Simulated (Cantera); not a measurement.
## SiO₂ + H₂ (sublimation and decomposition of ceramics)

Charge: 1 mol SiO₂, 0.019 mol H₂.

Cantera equilibrium calculation (NASA polynomials, part measured and part estimated; ideal gas, pure solids and liquids). Candidate condensed phases: H₂O, Si, SiO₂; 18 gas species. The tables hold silica as quartz up to 1696 K and as liquid above; real silica turns to tridymite and cristobalite and melts near 1996 K. Equilibrium is a limit: real reactors are often held back by kinetics, nucleation or transport.

Q: Map the stable condensed phases over T = 1448, 1498, 1548, 1598, 1648, 1698, 1748, 1798, 1848, 1898, 1948, 1998, 2048, 2098 K and P in Pa = 1, 4, 16, 63, 250, 1000, 4000, 16000, 63000, 250000, 1000000.

A: 
```
T in K \ P in Pa
               1       4      16      63     250    1000    4000   16000   63000  250000 1000000
   2098        A       A       B       B       B       B       B       B       B       B       B
   2048        A       B       B       B       B       B       B       B       B       B       B
   1998        A       B       B       B       B       B       B       B       B       B       B
   1948        B       B       B       B       B       B       B       B       B       B       B
   1898        B       B       B       B       B       B       B       B       B       B       B
   1848        B       B       B       B       B       B       B       B       B       B       B
   1798        B       B       B       B       B       B       B       B       B       B       B
   1748        B       B       B       B       B       B       B       B       B       B       B
   1698        B       B       B       B       B       B       B       B       B       B       B
   1648        B       B       B       B       B       B       B       B       B       B       B
   1598        B       B       B       B       B       B       B       B       B       B       B
   1548        B       B       B       B       B       B       B       B       B       B       B
   1498        B       B       B       B       B       B       B       B       B       B       B
   1448        B       B       B       B       B       B       B       B       B       B       B
```
A: gas only; B: SiO₂.
